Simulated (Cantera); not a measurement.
Charge: 1 mol SiO2, 0.6 mol C, a varied amount of H2, at 0.100 bar.

Method: chemical equilibrium by Gibbs-energy minimisation in Cantera with the NASA 1993 tables (ideal gas, pure condensed phases). Candidate condensed phases: C, C6H6, C7H8, C8H18, H2O, Si, SiC, SiO2; 123 gas species. Mutual solubility and eutectic melting of coexisting phases are not modelled. The tables hold silica as quartz up to 1696 K and as liquid above; real silica turns to tridymite and cristobalite and melts near 1996 K. Equilibrium is a limit: real reactors are often held back by kinetics, nucleation or transport.

What condenses at these points (T in °C, n(H2) in mol): (2077, 0.5); (1777, 0.11); (1277, 0.83); (1277, 0.39); (2077, 2.3); (1377, 0.83); (1877, 1.4)?


```tsv
T (°C)	n(H2) in mol	condensed phases	Si condensed (%)
2077	0.5	SiO2	30.3
1777	0.11	SiO2	39.9
1277	0.83	SiC + SiO2	99.8
1277	0.39	C + SiC + SiO2	99.9
2077	2.3	gas only	0.0
1377	0.83	SiC + SiO2	98.4
1877	1.4	SiO2	36.1
```
